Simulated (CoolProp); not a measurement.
The fluid at 497.93 K and 7.49 MPa flows at 0.051 m/s in a round tube of 2 mm bore and 1.5 µm roughness, fully developed (64/Re and Nu = 3.66 if laminar; Colebrook and Gnielinski if turbulent). The same conditions are run with several fluids, on thermodynamics alone (safety and materials aside).

The numbers come from the reference Helmholtz-energy equation of state of each fluid (ethanol: Schroeder 2014; n-octane: Beckmüller 2019; n-heptane: Span 2003; n-dodecane: Lemmon 2004; benzene: Thol 2012) in CoolProp.

```
fluid       Reynolds number  Darcy friction factor  pressure drop (Pa/m)  heat-transfer coefficient (W/(m² K))  mass flow (kg/h)
----------  ---------------  ---------------------  --------------------  ------------------------------------  ----------------
ethanol                 692                      …                     …                                   246             0.299
n-octane                483                  0.132                  45.8                                   150             0.307
n-heptane                 …                      …                     …                                   149             0.289
n-dodecane              288                  0.222                  87.4                                   182             0.349
benzene                 602                  0.106                  44.6                                   162             0.372
```

### Question
Some entries are withheld; supply them.

### Answer

- ethanol, Darcy friction factor: 0.0925
- ethanol, pressure drop (Pa/m): 31.2
- n-heptane, Reynolds number: 551
- n-heptane, Darcy friction factor: 0.116
- n-heptane, pressure drop (Pa/m): 37.8

Transport values come from each fluid's own correlations.
